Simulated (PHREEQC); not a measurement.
1.2 mol of Quartz (SiO2) reacts with 1 kg of water holding 0.0013 mol NaCl at 25 °C by the database's rate law, with 22 m² per mol, salt factor 3. Oxygen is held at 0.21 atm. CO2 is held at log p = -2.5 (atm). Precipitation was switched off in this run.

All values are PHREEQC results (ion-association model, phreeqc.dat), not measurements.

```csv
time (s),pH,dissolved Si (mol/kgw),SI of Quartz
30000,5.16,4.83e-8,-3.34
75400,5.16,1.21e-7,-2.94
119000,5.16,1.91e-7,-2.74
189000,5.16,3.04e-7,-2.54
475000,5.16,7.61e-7,-2.14
1190000,5.16,1.90e-6,-1.74
1890000,5.16,3.00e-6,-1.54
3000000,5.16,4.71e-6,-1.35
7540000,5.16,1.15e-5,-0.96
1.89e7,5.16,2.64e-5,-0.60
3.00e7,5.16,3.87e-5,-0.43
```

Species that the database lacks are ignored.
